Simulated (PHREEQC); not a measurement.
0.39 mol of Quartz (SiO2) reacts with 1 kg of water at 10 °C by the database's rate law, with 94 m² per mol, salt factor 1. O2 is buffered at 0.21 atm. CO2 from the air is kept out. No other solid was allowed to form.

Base run: PHREEQC, ion-association model, phreeqc.dat. Each further column changes one thing. The table gives dissolved Si (mol/kgw).

```json
[
 {"time (s)": "50000", "base": "5.44e-9", "surface area ten times larger": "5.44e-8", "temperature from 10 to 25 °C": "3.72e-8"},
 {"time (s)": "79200", "base": "8.62e-9", "surface area ten times larger": "8.61e-8", "temperature from 10 to 25 °C": "5.90e-8"},
 {"time (s)": "126000", "base": "1.37e-8", "surface area ten times larger": "1.37e-7", "temperature from 10 to 25 °C": "9.38e-8"},
 {"time (s)": "199000", "base": "2.17e-8", "surface area ten times larger": "2.16e-7", "temperature from 10 to 25 °C": "1.48e-7"},
 {"time (s)": "500000", "base": "5.44e-8", "surface area ten times larger": "5.41e-7", "temperature from 10 to 25 °C": "3.72e-7"},
 {"time (s)": "792000", "base": "8.62e-8", "surface area ten times larger": "8.55e-7", "temperature from 10 to 25 °C": "5.88e-7"},
 {"time (s)": "1260000", "base": "1.37e-7", "surface area ten times larger": "1.35e-6", "temperature from 10 to 25 °C": "9.34e-7"},
 {"time (s)": "1990000", "base": "2.16e-7", "surface area ten times larger": "2.13e-6", "temperature from 10 to 25 °C": "1.47e-6"},
 {"time (s)": "3150000", "base": "3.42e-7", "surface area ten times larger": "3.33e-6", "temperature from 10 to 25 °C": "2.32e-6"},
 {"time (s)": "5000000", "base": "5.41e-7", "surface area ten times larger": "5.20e-6", "temperature from 10 to 25 °C": "3.66e-6"},
 {"time (s)": "1.26e7", "base": "1.35e-6", "surface area ten times larger": "1.23e-5", "temperature from 10 to 25 °C": "8.97e-6"},
 {"time (s)": "1.99e7", "base": "2.13e-6", "surface area ten times larger": "(withheld)", "temperature from 10 to 25 °C": "(withheld)"},
 {"time (s)": "3.15e7", "base": "3.33e-6", "surface area ten times larger": "2.63e-5", "temperature from 10 to 25 °C": "(withheld)"},
 {"time (s)": "5.00e7", "base": "5.20e-6", "surface area ten times larger": "3.61e-5", "temperature from 10 to 25 °C": "3.13e-5"}
]
```

Q: What belongs in the gaps?

A: 
- 1.99e7, surface area ten times larger: 1.82e-5
- 1.99e7, temperature from 10 to 25 °C: 1.38e-5
- 3.15e7, temperature from 10 to 25 °C: 2.10e-5

Away from 25 °C the constants follow the database's enthalpies or fits; those with neither stay at their 25 °C values.
